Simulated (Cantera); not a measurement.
Feed: 1 mol CHF3, 0.94 mol CH4, equilibrated at 377 °C and 660 Torr.

Cantera equilibrium calculation (NASA polynomials, part measured and part estimated; ideal gas, pure solids and liquids). Candidate condensed phases: C, C6H6, C7H8, C8H18; 95 gas species. Rates play no part.

Base state: HF 0.844, CH4 0.0921, H2 0.0634, H2F2 0.000168 (mole fractions); condensed: C(graphite).

Q: What changes in the equilibrium state with this change: pressure from 660 Torr to 1.80 Torr?

A: 
```
species             before    after
----------------  --------  -------
HF                   0.844    0.776
H2                  0.0634    0.221
CH4                 0.0921  0.00306
H2F2              0.000168  3.86e-7
C(graphite), mol      1.61     1.93
```
